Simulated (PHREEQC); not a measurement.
PHREEQC input (ion-association model, phreeqc.dat):

```
SOLUTION 1
  temp 90
  units mol/kgw
  pH 7 charge
  P 0.018
END
```

Output (species under 1e-08 mol/kgw left out):

```
Initial solution 1.

-----------------------------Solution composition------------------------------

	Elements           Molality       Moles

	P                 1.800e-02   1.800e-02

----------------------------Description of solution----------------------------

                                       pH  =   2.198      Charge balance
                                       pe  =   4.000
    Specific Conductance (µS/cm,  90°C)  = 6990
                        Density (g/cm³)  =   0.96630
                               Volume (L)  =   1.03670
                        Activity of water  =   1.000
                 Ionic strength (mol/kgw)  =   6.931e-03
                       Mass of water (kg)  =   1.000e+00
                 Total alkalinity (eq/kg)  =  -1.800e-02
                       Temperature (°C)  =  90.00
                  Electrical balance (eq)  =  -1.210e-16
 Percent error, 100*(Cat-|An|)/(Cat+|An|)  =  -0.00
                               Iterations  =   9
                                  Total H  = 1.110664e+02
                                  Total O  = 5.557822e+01

----------------------------Distribution of species----------------------------

                                               Log       Log       Log    mole V
   Species          Molality    Activity  Molality  Activity     Gamma  cm³/mol

   H+              6.931e-03   6.338e-03    -2.159    -2.198    -0.039      0.00
   H2O             5.551e+01   9.996e-01     1.744    -0.000     0.000     18.66
P             1.800e-02
   H3PO4           1.107e-02   1.109e-02    -1.956    -1.955     0.001     49.23
   H2PO4-          6.931e-03   6.288e-03    -2.159    -2.201    -0.042     30.91
   HPO4-2          1.231e-07   8.307e-08    -6.910    -7.081    -0.171      1.82

------------------------------Saturation indices-------------------------------

  Phase               SI** log IAP   log K(363 K,   1 atm)

  H2(g)           -12.66    -15.78   -3.12  H2
  H2O(g)           -0.16     -0.00    0.16  H2O
  O2(g)           -40.49    -43.60   -3.11  O2

**For a gas, SI = log10(fugacity). Fugacity = pressure * phi / 1 atm.
  For ideal gases, phi = 1.
```

This is a speciation only: nothing precipitates in the calculation. At this temperature some constants are extrapolated from 25 °C, and those without enthalpy data are left unchanged. Rows of some solids may be left out of the saturation table. The pe isn't typed and stays at its default of 4, so the indices of metals, sulfur and redox gases mean little. Solids whose constants lack an enthalpy keep their 25 °C log K in the table.
